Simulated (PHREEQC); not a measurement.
Predominance of Ca at 40 °C: total Ca 2e-05 mol/kgw, in an inert sodium salt; pH is set by adding NaOH or an inert acid, and the ionic strength runs from 0.010 to 0.95 mol/kgw over the map. No CO2 enters from the air. The second axis is log10 of total P in mol/kgw; Ca is present as Ca, under 0.21 atm of O2. The run lets Portlandite, Hydroxyapatite precipitate or redissolve, and no other solid.  Each point names the form that holds most of the Ca.

Computed with PHREEQC (ion-association model, wateq4f.dat).

```
log total P | pH from 1 to 13 in steps of 0.75
  -1.2 | 1  1  1  1  1  1  1  1  3  3  2  2  2  2  2  2  2
 -1.62 | 1  1  1  1  1  1  1  1  3  2  2  2  2  2  2  2  2
 -2.03 | 1  1  1  1  1  1  1  1  1  2  2  2  2  2  2  2  2
 -2.45 | 1  1  1  1  1  1  1  1  1  2  2  2  2  2  2  2  2
 -2.87 | 1  1  1  1  1  1  1  1  1  1  2  2  2  2  2  2  2
 -3.28 | 1  1  1  1  1  1  1  1  1  1  2  2  2  2  2  2  2
  -3.7 | 1  1  1  1  1  1  1  1  1  1  2  2  2  2  2  2  2
 -4.12 | 1  1  1  1  1  1  1  1  1  1  1  2  2  2  2  2  2
 -4.53 | 1  1  1  1  1  1  1  1  1  1  1  2  2  2  2  2  2
 -4.95 | 1  1  1  1  1  1  1  1  1  1  1  1  2  2  2  2  2
 -5.37 | 1  1  1  1  1  1  1  1  1  1  1  1  1  1  1  1  1
 -5.78 | 1  1  1  1  1  1  1  1  1  1  1  1  1  1  1  1  1
  -6.2 | 1  1  1  1  1  1  1  1  1  1  1  1  1  1  1  1  1
```

Key: 1 = Ca+2, 2 = Hydroxyapatite (solid), 3 = CaHPO4 (aq).

Phases and species missing from the database can't appear, and slow reactions may keep a real system off this map. H3PO4, which wateq4f.dat lacks, is added to it with the constant of phreeqc.dat. At this temperature some constants are extrapolated from 25 °C, and those without enthalpy data are left unchanged.
